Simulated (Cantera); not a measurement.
# Reactions in the system N-O-Ti

Cantera with NASA thermochemical tables; ideal gases at 1 bar, condensed phases pure. Values are per mole of reaction as written; species without (g) are pure solids or liquids, kept so even where they would boil at 1 bar.

O3(g) + 2 Ti = Ti2O3

```json
[
 {"T (K)": "300", "ΔH° (kJ)": "-1662.6", "ΔS° (J/K)": "-222.9", "ΔG° (kJ)": "-1595.8", "log10 K": "277.84", "condensed phases": "Ti(α), Ti2O3(s)"},
 {"T (K)": "798", "ΔH° (kJ)": "-1648.7", "ΔS° (J/K)": "-197.0", "ΔG° (kJ)": "-1491.5", "log10 K": "97.63", "condensed phases": "Ti(α), Ti2O3(s)"},
 {"T (K)": "873", "ΔH° (kJ)": "-1646.6", "ΔS° (J/K)": "-194.5", "ΔG° (kJ)": "-1476.8", "log10 K": "88.36", "condensed phases": "Ti(α), Ti2O3(s)"},
 {"T (K)": "948", "ΔH° (kJ)": "-1644.6", "ΔS° (J/K)": "-192.3", "ΔG° (kJ)": "-1462.3", "log10 K": "80.57", "condensed phases": "Ti(α), Ti2O3(s)"},
 {"T (K)": "1023", "ΔH° (kJ)": "-1642.7", "ΔS° (J/K)": "-190.3", "ΔG° (kJ)": "-1448.0", "log10 K": "73.93", "condensed phases": "Ti(α), Ti2O3(s)"},
 {"T (K)": "1098", "ΔH° (kJ)": "-1641.2", "ΔS° (J/K)": "-189.0", "ΔG° (kJ)": "-1433.8", "log10 K": "68.21", "condensed phases": "Ti(α), Ti2O3(s)"},
 {"T (K)": "1173", "ΔH° (kJ)": "-1647.7", "ΔS° (J/K)": "-194.6", "ΔG° (kJ)": "-1419.5", "log10 K": "63.21", "condensed phases": "Ti(β), Ti2O3(s)"}
]
```

4 TiO(g) + O3(g) = Ti4O7

```csv
T (K),ΔH° (kJ),ΔS° (J/K),ΔG° (kJ),log10 K
300,-3763.9,-973.9,-3471.7,604.47
798,-3729.1,-908.7,-3003.9,196.62
873,-3722.8,-901.1,-2936.1,175.67
948,-3716.3,-894.0,-2868.8,158.06
1023,-3709.7,-887.3,-2802.0,143.07
1098,-3703.0,-881.0,-2735.7,130.14
1173,-3696.1,-874.9,-2669.8,118.89
```

8 Ti2O3 + 2 NO2(g) = N2(g) + 4 Ti4O7

```tsv
T (K)	ΔH° (kJ)	ΔS° (J/K)	ΔG° (kJ)	log10 K
300	-1520.1	-113.9	-1485.9	258.72
798	-1557.5	-181.6	-1412.5	92.46
873	-1562.6	-187.8	-1398.7	83.69
948	-1567.5	-193.2	-1384.4	76.28
1023	-1572.4	-198.2	-1369.7	69.94
1098	-1577.1	-202.6	-1354.7	64.44
1173	-1581.6	-206.6	-1339.3	59.64
```
